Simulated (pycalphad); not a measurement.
Source of the numbers: pycalphad with the COST 507 light-alloy database (1999); pressure 1 atm. These are 1990s assessments: newer ones move some temperatures and phases.

**Question.** Which phases does Al-39 at.% Cu hold at 500 K, with what compositions and amounts?

**Answer.** ALCU_THETA with 33.3 at.% Cu and ALCU_ETA with 50.0 at.% Cu. The lever rule gives (39 − 33.3)/(50.0 − 33.3) = 0.34 of ALCU_ETA and 0.66 of ALCU_THETA.

**Question.** Which phases does Al-4 at.% Cu hold at 888 K, with what compositions and amounts?

**Answer.** fcc with 0.78 at.% Cu and liquid with 7.7 at.% Cu. The lever rule gives (4 − 0.8)/(7.7 − 0.8) = 0.47 of liquid and 0.53 of fcc.

**Question.** Which phases does Al-7 at.% Cu hold at 733 K, with what compositions and amounts?

**Answer.** fcc with 1.1 at.% Cu and ALCU_THETA with 32.4 at.% Cu. The lever rule gives (7 − 1.1)/(32.4 − 1.1) = 0.19 of ALCU_THETA and 0.81 of fcc.

**Question.** Which phases does Al-13 at.% Cu hold at 526 K, with what compositions and amounts?

**Answer.** fcc with 0.11 at.% Cu and ALCU_THETA with 33.2 at.% Cu. The lever rule gives (13 − 0.1)/(33.2 − 0.1) = 0.39 of ALCU_THETA and 0.61 of fcc.

Database names, with the compositions (at.%) that they take in these runs: ALCU_ETA: Cu 50 Al 49; ALCU_THETA: Al 67 Cu 32.
